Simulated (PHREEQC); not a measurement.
PHREEQC input (ion-association model, wateq4f.dat):

```
SOLUTION 1
  temp 73
  units mmol/kgw
  pH 7 charge
  Cl 4.83
  Cd 2.3
  B 0.23
END
```

Output (species under 1e-12 mol/kgw left out):

```
Initial solution 1.

-----------------------------Solution composition------------------------------

	Elements           Molality       Moles

	B                 2.300e-04   2.300e-04
	Cd                2.300e-03   2.300e-03
	Cl                4.830e-03   4.830e-03

----------------------------Description of solution----------------------------

                                       pH  =   3.673      Charge balance
                                       pe  =   4.000
                        Activity of water  =   1.000
                 Ionic strength (mol/kgw)  =   5.980e-03
                       Mass of water (kg)  =   1.000e+00
                 Total alkalinity (eq/kg)  =  -2.300e-04
                       Temperature (°C)  =  73.00
                  Electrical balance (eq)  =   9.922e-12
 Percent error, 100*(Cat-|An|)/(Cat+|An|)  =   0.00
                               Iterations  =   7
                                  Total H  = 1.110134e+02
                                  Total O  = 5.550691e+01

----------------------------Distribution of species----------------------------

                                               Log       Log       Log    mole V
   Species          Molality    Activity  Molality  Activity     Gamma  cm³/mol

   H+              2.300e-04   2.121e-04    -3.638    -3.673    -0.035      0.00
   OH-             9.187e-10   8.382e-10    -9.037    -9.077    -0.040     (0)
   H2O             5.551e+01   9.999e-01     1.744    -0.000     0.000     18.46
B             2.300e-04
   H3BO3           2.300e-04   2.303e-04    -3.638    -3.638     0.001     (0)
   H2BO3-          1.460e-09   1.329e-09    -8.836    -8.877    -0.041     (0)
Cd            2.300e-03
   Cd+2            1.730e-03   1.204e-03    -2.762    -2.919    -0.157     (0)
   CdCl+           5.606e-04   5.120e-04    -3.251    -3.291    -0.039     (0)
   CdCl2           9.626e-06   9.639e-06    -5.017    -5.016     0.001     (0)
   CdCl3-          4.813e-08   4.396e-08    -7.318    -7.357    -0.039     (0)
   CdOH+           1.109e-08   1.013e-08    -7.955    -7.994    -0.039     (0)
   CdOHCl          2.403e-09   2.406e-09    -8.619    -8.619     0.001     (0)
   Cd2OH+3         8.064e-11   3.570e-11   -10.093   -10.447    -0.354     (0)
Cl            4.830e-03
   Cl-             4.250e-03   3.878e-03    -2.372    -2.411    -0.040     (0)
   CdCl+           5.606e-04   5.120e-04    -3.251    -3.291    -0.039     (0)
   CdCl2           9.626e-06   9.639e-06    -5.017    -5.016     0.001     (0)
   CdCl3-          4.813e-08   4.396e-08    -7.318    -7.357    -0.039     (0)
   CdOHCl          2.403e-09   2.406e-09    -8.619    -8.619     0.001     (0)

------------------------------Saturation indices-------------------------------

  Phase               SI** log IAP   log K(346 K,   1 atm)

  Cd(BO2)2        -12.69     -2.85    9.84  Cd(BO2)2
  Cd(gamma)       -22.67    -10.92   11.75  Cd
  Cd(OH)2          -9.22      4.43   13.65  Cd(OH)2
  Cd(OH)2(a)       -7.19      4.43   11.62  Cd(OH)2
  CdCl2            -6.61     -7.74   -1.13  CdCl2
  CdCl2:2.5H2O     -5.98     -7.74   -1.77  CdCl2:2.5H2O
  CdCl2:H2O        -5.85     -7.74   -1.89  CdCl2:H2O
  CdMetal         -22.58    -10.92   11.66  Cd
  CdOHCl           -4.42     -1.66    2.77  CdOHCl
  H2(g)           -15.35    -18.68   -3.33  H2
  H2O(g)           -0.44     -0.00    0.44  H2O
  Monteponite      -6.83      4.43   11.25  CdO
  O2(g)           -38.59    -41.69   -3.09  O2

**For a gas, SI = log10(fugacity). Fugacity = pressure * phi / 1 atm.
  For ideal gases, phi = 1.
```

Precipitation was switched off in this run. At this temperature some constants are extrapolated from 25 °C, and those without enthalpy data are left unchanged. Rows of some solids may be left out of the saturation table. The pe isn't typed and stays at its default of 4, so the indices of metals, sulfur and redox gases mean little. Solids whose constants lack an enthalpy keep their 25 °C log K in the table.
